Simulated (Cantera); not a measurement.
**Equilibrium for silicon oxide and oxynitride deposition: SiH4 + CO2 + H2**

Charge: 1 mol SiH4, 1.8 mol CO2, a varied amount of H2, at 18.0 Pa.

Method: chemical equilibrium by Gibbs-energy minimisation in Cantera with the NASA 1993 tables (ideal gas, pure condensed phases). Candidate condensed phases: C, C6H6, C7H8, C8H18, H2O, Si, SiC, SiO2; 123 gas species. Mutual solubility and eutectic melting of coexisting phases are not modelled. The tables hold silica as quartz up to 1696 K and as liquid above; real silica turns to tridymite and cristobalite and melts near 1996 K. Kinetics and transport are ignored.

Map the stable condensed phases over T = 573, 648, 723, 798, 873, 948, 1023, 1098, 1173, 1248, 1323, 1398 K and n(H2) in mol = 2.3, 4.5, 6.7, 8.9, 11, 13, 16, 18, 20, 22, 24, 27.


```
T in K \ n(H2) in mol
         2.3 4.5 6.7 8.9  11  13  16  18  20  22  24  27
   1398    A   A   A   A   A   A   A   A   A   A   A   A
   1323    B   B   B   B   A   A   A   A   A   A   A   A
   1248    B   B   B   B   B   B   B   B   B   B   B   B
   1173    C   C   C   B   B   B   B   B   B   B   B   B
   1098    C   C   C   C   C   C   C   C   C   C   C   C
   1023    C   C   C   C   C   C   C   C   C   C   C   C
    948    C   C   C   C   C   C   C   C   C   C   C   C
    873    C   C   C   C   C   C   C   C   C   C   C   C
    798    C   C   C   C   C   C   C   C   C   C   C   C
    723    C   C   C   C   C   C   C   C   C   C   C   C
    648    C   C   C   C   C   C   C   C   C   C   C   C
    573    C   C   C   C   C   C   C   C   C   C   C   C
```
A: SiO2; B: SiC + SiO2; C: C + SiO2.
